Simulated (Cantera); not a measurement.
An adiabatic, constant-pressure homogeneous reactor starts with CO : H₂ : CH₄ : O₂ : N₂ = 1 : 0.13 : 0.033 : 0.574 : 2.16 (molar parts), equivalence ratio 1.1, at 1650 K and 0.345 atm. Integrator tolerance rtol = 1e-08.

Detailed kinetics in Cantera: GRI-Mech 3.0 (53 species, 325 reactions).

```tsv
quantity	before	after
time of steepest temperature rise	54.8 µs	19.6 µs
temperature at 0.900 s	2729 K	2816 K
equilibrium temperature	2729 K	2816 K
x(CO) at 0.900 s	0.137 (gas-phase equilibrium 0.137)	0.130 (gas-phase equilibrium 0.130)
x(H₂) at 0.900 s	0.00517 (gas-phase equilibrium 0.00517)	0.00473 (gas-phase equilibrium 0.00473)
x(CH₄) at 0.900 s	<1e-12 (gas-phase equilibrium <1e-12)	<1e-12 (gas-phase equilibrium <1e-12)
x(H₂O₂) at 0.900 s	4.92e-8 (gas-phase equilibrium 4.92e-8)	9.78e-8 (gas-phase equilibrium 9.78e-8)
x(CH₂O) at 0.900 s	9.97e-11 (gas-phase equilibrium 9.97e-11)	2.49e-10 (gas-phase equilibrium 2.49e-10)
x(C₂H₂) at 0.900 s	<1e-12 (gas-phase equilibrium <1e-12)	<1e-12 (gas-phase equilibrium <1e-12)
```

### Question
Name the change that produced these shifts.
(A) pressure from 0.345 atm to 9.87 atm
(B) initial temperature 1650 to 1400 K
(C) pressure from 0.345 atm to 0.987 atm
(D) N2 2.16 to 3.4 parts

### Answer
C, pressure from 0.345 atm to 0.987 atm
